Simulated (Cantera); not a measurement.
Input: 1 mol SiCl4, 0.016 mol C3H8, 210 mol H2.

Cantera equilibrium calculation (NASA polynomials, part measured and part estimated; ideal gas, pure solids and liquids). Candidate condensed phases: C, C6H6, C7H8, C8H18, Si, SiC; 109 gas species. Mutual solubility and eutectic melting of coexisting phases are not modelled. The tables' values for SiCl3 are old estimates. Kinetics and transport are ignored.

Stable condensed phases, one row left out:

```
T in °C \ P in Pa
            100    270    720   1900   5200  14000  37000 100000
   2127       A      A      A      A      A      A      A      B
   2077       A      A      A      A      A      A      A      B
   2027       A      A      A      A      A      A      A      B
   1927       A      A      A      A      A      C      C      C
   1877       A      A      A      A      A      C      C      C
   1827       A      A      A      A      C      C      C      C
   1777       A      A      D      D      C      C      C      C
   1727       A      D      D      C      C      C      C      C
   1677       D      D      D      C      C      C      C      C
```

A: gas only; B: Si; C: Si + SiC; D: SiC.

**Question.** Give the row for 1977 °C.

**Answer.** 100: gas only; 270: gas only; 720: gas only; 1900: gas only; 5200: gas only; 14000: gas only; 37000: Si; 100000: Si + SiC.
